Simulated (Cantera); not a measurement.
Charge: 1 mol acetone, 0.046 mol NH₃, held at 2000 K and 1.33 mbar.

Equilibrium computed with Cantera from the NASA thermochemical tables; the gas is ideal and each condensed phase is pure. Candidate condensed phases: C, C₆H₆, C₇H₈, C₈H₁₈, H₂O; 136 gas species. The feed counts by its element totals alone. Kinetics and transport are ignored.

Base state: H₂ 0.716, CO 0.240, H 0.0377, N₂ 0.00505, HCN 0.000886, C₂H₂ (acetylene) 0.000550, HNC 5.04e-5 (mole fractions); condensed: C(graphite).

Q: What changes in the equilibrium state with this change: NH₃ from 0.046 to 0.28 mol?

A: 
| species | before | after |
|---|---|---|
| H₂ | 0.716 | 0.715 |
| CO | 0.240 | 0.215 |
| H | 0.0377 | 0.0377 |
| N₂ | 0.00505 | 0.0290 |
| HCN | 0.000886 | 0.00212 |
| HNC | 5.04e-5 | 0.000121 |
| C₂H₂ (acetylene) | 0.000550 | 0.000550 |
| C(graphite), mol | 1.99 | 1.98 |

Q: What changes in the equilibrium state with this change: temperature from 2000 K to 1448 K?

A: 
```tsv
species	before	after
H₂	0.716	0.750
CO	0.240	0.244
N₂	0.00505	0.00560
H	0.0377	0.000219
C₂H₂ (acetylene)	0.000550	3.56e-6
HNC	5.04e-5	6.64e-7
HCN	0.000886	4.68e-5
C(graphite), mol	1.99	2.00
```
